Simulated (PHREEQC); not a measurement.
Part of a PHREEQC output (ion-association model, wateq4f.dat) (species under 1e-09 mol/kgw left out):

```
Initial solution 1.

-----------------------------Solution composition------------------------------

	Elements           Molality       Moles

	F                 8.600e-02   8.600e-02
	K                 1.200e-02   1.200e-02

----------------------------Description of solution----------------------------

                                       pH  =   2.539      Charge balance
                                       pe  =   4.000
                        Activity of water  =   0.998
                 Ionic strength (mol/kgw)  =   1.522e-02
                       Mass of water (kg)  =   1.000e+00
                 Total alkalinity (eq/kg)  =  -7.400e-02
                       Temperature (°C)  =  35.00
                  Electrical balance (eq)  =   5.639e-12
 Percent error, 100*(Cat-|An|)/(Cat+|An|)  =   0.00
                               Iterations  =   8
                                  Total H  = 1.110864e+02
                                  Total O  = 5.550622e+01

----------------------------Distribution of species----------------------------

                                               Log       Log       Log    mole V
   Species          Molality    Activity  Molality  Activity     Gamma  cm³/mol

   H+              3.221e-03   2.892e-03    -2.492    -2.539    -0.047      0.00
   H2O             5.551e+01   9.984e-01     1.744    -0.001     0.000     18.12
F             8.600e-02
   HF              5.639e-02   5.659e-02    -1.249    -1.247     0.002     (0)
   F-              1.236e-02   1.086e-02    -1.908    -1.964    -0.056     (0)
   H2F2            5.760e-03   5.780e-03    -2.240    -2.238     0.002     (0)
   HF2-            2.865e-03   2.518e-03    -2.543    -2.599    -0.056     (0)
K             1.200e-02
   K+              1.200e-02   1.055e-02    -1.921    -1.977    -0.056     (0)

------------------------------Saturation indices-------------------------------

  Phase               SI** log IAP   log K(308 K,   1 atm)

  H2(g)           -13.08    -16.27   -3.19  H2
  H2O(g)           -1.26     -0.00    1.26  H2O
  O2(g)           -53.76    -56.72   -2.96  O2

**For a gas, SI = log10(fugacity). Fugacity = pressure * phi / 1 atm.
  For ideal gases, phi = 1.
```

Question: What share of the F does its main species hold, and what mean charge does dissolved F carry?

Answer: HF holds 66 % of the F; over all its species the charge per F is -0.18.

No solid was allowed to form. wateq4f.dat counts part of the HF as a dimer, H2F2, which phreeqc.dat doesn't know; its constant is uncertain. Rows of some solids may be left out of the saturation table. The pe isn't typed and stays at its default of 4, so the indices of metals, sulfur and redox gases mean little. Solids whose constants lack an enthalpy keep their 25 °C log K in the table.
